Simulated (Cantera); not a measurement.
A freely propagating, adiabatic, planar premixed flame of C2H6 : O2 : N2 = 1 : 2.92 : 12.5 (molar parts), equivalence ratio 1.2, unburnt at 400 K and 4350 Torr; mixture-averaged transport, grid criteria slope 0.08 and curve 0.16, no radiation.

Cantera simulation using GRI-Mech 3.0 (53 species, 325 reactions); the numbers are that mechanism's predictions, not measurements. Burning velocities carry a grid error of a few per cent, more on coarse grids.

x: mole fraction of selected species; z is measured from the peak of heat release.

```json
[
 {"z (mm)": "-0.325", "T (K)": "401", "u (m/s)": "0.300", "x C2H6": "0.0608", "x O2": "0.178", "x NO2": "<1e-8", "x OH": "<1e-8", "x CO": "1.29e-5", "x H2O": "9.13e-5"},
 {"z (mm)": "-0.216", "T (K)": "406", "u (m/s)": "0.305", "x C2H6": "0.0606", "x O2": "0.177", "x NO2": "3.10e-8", "x OH": "<1e-8", "x CO": "0.000150", "x H2O": "0.000869"},
 {"z (mm)": "-0.162", "T (K)": "424", "u (m/s)": "0.320", "x C2H6": "0.0602", "x O2": "0.175", "x NO2": "1.63e-7", "x OH": "<1e-8", "x CO": "0.000681", "x H2O": "0.00342"},
 {"z (mm)": "-0.108", "T (K)": "541", "u (m/s)": "0.413", "x C2H6": "0.0572", "x O2": "0.164", "x NO2": "1.29e-6", "x OH": "<1e-8", "x CO": "0.00446", "x H2O": "0.0173"},
 {"z (mm)": "-0.0541", "T (K)": "1017", "u (m/s)": "0.798", "x C2H6": "0.0372", "x O2": "0.117", "x NO2": "4.31e-6", "x OH": "…", "x CO": "0.0231", "x H2O": "0.0642"},
 {"z (mm)": "-0.0271", "T (K)": "1426", "u (m/s)": "1.14", "x C2H6": "0.0142", "x O2": "0.0740", "x NO2": "1.38e-6", "x OH": "…", "x CO": "0.0424", "x H2O": "0.101"},
 {"z (mm)": "0", "T (K)": "1800", "u (m/s)": "1.46", "x C2H6": "0.000643", "x O2": "0.0317", "x NO2": "5.41e-8", "x OH": "…", "x CO": "0.0601", "x H2O": "0.132"},
 {"z (mm)": "0.0271", "T (K)": "1970", "u (m/s)": "1.59", "x C2H6": "1.56e-6", "x O2": "0.0103", "x NO2": "1.29e-8", "x OH": "…", "x CO": "0.0601", "x H2O": "0.145"},
 {"z (mm)": "0.0541", "T (K)": "2024", "u (m/s)": "1.63", "x C2H6": "<1e-8", "x O2": "0.00368", "x NO2": "1.04e-8", "x OH": "…", "x CO": "0.0543", "x H2O": "0.148"},
 {"z (mm)": "0.108", "T (K)": "2066", "u (m/s)": "1.66", "x C2H6": "<1e-8", "x O2": "0.00105", "x NO2": "<1e-8", "x OH": "…", "x CO": "0.0490", "x H2O": "0.148"},
 {"z (mm)": "0.216", "T (K)": "2098", "u (m/s)": "1.68", "x C2H6": "<1e-8", "x O2": "0.000351", "x NO2": "<1e-8", "x OH": "…", "x CO": "0.0475", "x H2O": "0.150"},
 {"z (mm)": "0.433", "T (K)": "2117", "u (m/s)": "1.70", "x C2H6": "<1e-8", "x O2": "0.000103", "x NO2": "<1e-8", "x OH": "…", "x CO": "0.0475", "x H2O": "0.151"},
 {"z (mm)": "0.866", "T (K)": "2127", "u (m/s)": "1.70", "x C2H6": "<1e-8", "x O2": "2.64e-5", "x NO2": "<1e-8", "x OH": "…", "x CO": "0.0476", "x H2O": "0.152"}
]
```

Task: Complete the blanks.

Result: 
- -0.0541, x OH: 1.84e-6
- -0.0271, x OH: 7.28e-5
- 0, x OH: 0.000787
- 0.0271, x OH: 0.00221
- 0.0541, x OH: 0.00275
- 0.108, x OH: 0.00239
- 0.216, x OH: 0.00159
- 0.433, x OH: 0.000879
- 0.866, x OH: 0.000451
